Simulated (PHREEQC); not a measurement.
Consider water at 25 °C with 0.18 mol/kgw NaH2PO4 and 0.0061 mol/kgw NaAsO2. Closed to the air; pH follows from the charge balance.

Model: ion-association model, wateq4f.dat, run in PHREEQC.

- pH: 5.32
- ionic strength: 0.191 mol/kgw
- activity of water: 0.994
- total alkalinity: 6.10 meq/kg

```tsv
species	molality	activity	log γ
Na+	0.185	0.138	-0.127
H2PO4-	0.174	0.130	-0.126
H3AsO3	0.00610	0.00637	0.019
HPO4-2	0.00558	0.00169	-0.519
NaHPO4-	0.000609	0.000456	-0.126
H3PO4	8.76e-5	9.16e-5	0.019
H+	5.98e-6	4.78e-6	-0.097
```

No solid was allowed to form. Complexes and solids missing from the database can't appear. H3PO4, which wateq4f.dat lacks, is added to it with the constant of phreeqc.dat.
